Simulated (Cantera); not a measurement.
What does this Cantera script print?

```python
import numpy as np
import cantera as ct

gas_names = """
    O3
""".split()
cond_names = """
    Ti(a) Ti(b) Ti(L) Ti2O3(a) Ti2O3(b) Ti2O3(L)
""".split()


# ... load() reads the species with a 1 bar reference pressure and builds the phases ...
species = {s.name: s for s in load("nasa_gas.yaml", gas_names) + load("nasa_condensed.yaml", cond_names)}
# Each term lists the table entries of one substance; the one whose range holds T is used.
reactions = {
    '2 Ti + O3(g) = Ti2O3':
        [(-2, ['Ti(a)', 'Ti(b)', 'Ti(L)']), (-1, ['O3']), (1, ['Ti2O3(a)', 'Ti2O3(b)', 'Ti2O3(L)'])],
}


def pick(names, T):
    return next(species[n] for n in names if species[n].thermo.min_temp <= T <= species[n].thermo.max_temp)


results = []
for label, terms in reactions.items():
    print(label)
    print("     T/K   dH/kJ  dS/(J/K)   dG/kJ   log10 K")
    for T in [623, 823, 1023, 1223, 1423, 1623, 1823, 2023, 2223, 2423, 2623]:
        used = [(nu, pick(names, T)) for nu, names in terms]
        dH = sum(nu * s.thermo.h(T) for nu, s in used) / 1e6
        dS = sum(nu * s.thermo.s(T) for nu, s in used) / 1e3
        dG = dH - T * dS / 1e3
        logK = -dG * 1e6 / (ct.gas_constant * T * np.log(10))
        results.append((label, T, dH, dS, dG, logK, [s.name for _, s in used]))
        print(f"{T:8g} {dH:8.1f} {dS:8.1f} {dG:8.1f} {logK:8.2f}")
```

It prints:

```
2 Ti + O3(g) = Ti2O3
     T/K   dH/kJ  dS/(J/K)   dG/kJ   log10 K
     623  -1653.8   -204.2  -1526.6   127.99
     823  -1648.0   -196.1  -1486.6    94.35
    1023  -1642.7   -190.3  -1448.0    73.93
    1223  -1646.0   -193.1  -1409.8    60.21
    1423  -1639.5   -188.2  -1371.7    50.35
    1623  -1634.5   -184.9  -1334.4    42.95
    1823  -1631.2   -183.0  -1297.7    37.18
    2023  -1660.1   -197.8  -1259.9    32.53
    2223  -1557.4   -149.2  -1225.6    28.80
    2423  -1560.0   -150.4  -1195.7    25.78
    2623  -1563.5   -151.7  -1165.5    23.21
```

Cantera with NASA thermochemical tables; ideal gases at 1 bar, condensed phases pure. Condensed species are held in their standard states even where they would react or evaporate.
